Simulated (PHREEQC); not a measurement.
Part of a PHREEQC output (Pitzer model, pitzer.dat) (species under 1e-09 mol/kgw left out):

```
Initial solution 1.

-----------------------------Solution composition------------------------------

	Elements           Molality       Moles

	Cl                2.300e+00   2.300e+00
	Na                2.300e+00   2.300e+00
	S(6)              5.100e-01   5.100e-01

----------------------------Description of solution----------------------------

                                       pH  =  -0.090      Charge balance
                                       pe  =   4.000
    Specific Conductance (µS/cm,  25°C)  = 247047
                        Density (g/cm³)  =   1.10906
                               Volume (L)  =   1.06797
                        Activity of water  =   0.895
                 Ionic strength (mol/kgw)  =   3.064e+00
                       Mass of water (kg)  =   1.000e+00
                 Total alkalinity (eq/kg)  =  -1.020e+00
                       Temperature (°C)  =  25.00
                  Electrical balance (eq)  =  -4.096e-09
 Percent error, 100*(Cat-|An|)/(Cat+|An|)  =  -0.00
                               Iterations  =  21
                         Gamma iterations  =   5
                      Osmotic coefficient  =   1.07429
                         Density of water  =   0.99704
                                  Total H  = 1.120324e+02
                                  Total O  = 5.754622e+01

----------------------------Distribution of species----------------------------

                                                    MacInnes  MacInnes
                                MacInnes       Log       Log       Log    mole V
   Species          Molality    Activity  Molality  Activity     Gamma  cm³/mol

   H+              6.372e-01   1.230e+00    -0.196     0.090     0.286      0.00
   H2O             5.551e+01   8.947e-01     1.744    -0.048     0.000     18.07
Cl            2.300e+00
   Cl-             2.300e+00   1.311e+00     0.362     0.118    -0.244     19.56
Na            2.300e+00
   Na+             2.300e+00   2.188e+00     0.362     0.340    -0.022      0.50
S(6)          5.100e-01
   HSO4-           3.828e-01   2.089e-01    -0.417    -0.680    -0.263     41.63
   SO4-2           1.272e-01   1.783e-03    -0.895    -2.749    -1.853     22.93

------------------------------Saturation indices-------------------------------

  Phase               SI** log IAP   log K(298 K,   1 atm)

  H2O(g)           -1.55     -0.05    1.50  H2O
  Halite           -1.12      0.46    1.58  NaCl
  Mirabilite       -1.31     -2.55   -1.24  Na2SO4:10H2O
  Thenardite       -1.77     -2.07   -0.30  Na2SO4

**For a gas, SI = log10(fugacity). Fugacity = pressure * phi / 1 atm.
  For ideal gases, phi = 1.
```

**Question.** What share of the S does its main species hold, and what mean charge does dissolved S carry?

**Answer.** HSO4- holds 75 % of the S; over all its species the charge per S is -1.25.

This is a speciation only: nothing precipitates in the calculation. In brines, pH and single-ion activities rest on the MacInnes convention. Rows of some solids may be left out of the saturation table. The pe isn't typed and stays at its default of 4, so the indices of metals, sulfur and redox gases mean little.
